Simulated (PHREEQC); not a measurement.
0.62 g of hydrous ferric oxide (600 m²/g; 0.2 weak and 0.005 strong sites per Fe, Dzombak-Morel constants, diffuse double layer) in 1 kg of water with 0.05 mol/kgw of an inert sodium salt and 2.7e-06 mol CaCl2, at 25 °C; the pH is set by adding NaOH or the inert anion's acid. O2 is buffered at 0.21 atm. No CO2 enters from the air. Precipitation was switched off in this run.

Base run: PHREEQC, ion-association model, wateq4f.dat. Each further column changes one thing. The table gives surface charge σ (C/m²).

| pH | base | background salt from 0.05 to 0.005 mol/kgw | oxide from 0.62 to 3.1 g/kgw | 0.00017 mol/kgw NaAsO2 added |
|---|---|---|---|---|
| 3 | 0.357 | 0.306 | 0.358 | 0.321 |
| 3.38 | 0.342 | 0.261 | 0.343 | … |
| 3.75 | 0.317 | 0.215 | 0.319 | 0.288 |
| 4.5 | 0.239 | 0.133 | 0.241 | 0.222 |
| 4.88 | 0.194 | 0.100 | 0.196 | 0.183 |
| 5.25 | 0.154 | … | 0.155 | 0.146 |
| 5.62 | 0.119 | 0.054 | 0.120 | 0.114 |
| 6.38 | 0.064 | 0.026 | 0.065 | … |
| 6.75 | 0.045 | 0.017 | 0.045 | 0.044 |
| 7.12 | 0.030 | … | 0.030 | … |
| 7.5 | 0.017 | 0.006 | 0.017 | 0.017 |
| 8.25 | -0.004 | … | -0.004 | -0.003 |
| 8.62 | -0.014 | -0.005 | -0.014 | -0.013 |
| 9 | -0.026 | -0.009 | -0.026 | -0.025 |

Task: Fill in the missing entries.

Result: 
- 3.38, 0.00017 mol/kgw NaAsO2 added: 0.308
- 5.25, background salt from 0.05 to 0.005 mol/kgw: 0.074
- 6.38, 0.00017 mol/kgw NaAsO2 added: 0.062
- 7.12, background salt from 0.05 to 0.005 mol/kgw: 0.011
- 7.12, 0.00017 mol/kgw NaAsO2 added: 0.029
- 8.25, background salt from 0.05 to 0.005 mol/kgw: -0.001

The oxide is taken as insoluble; below pH 4 it would dissolve.
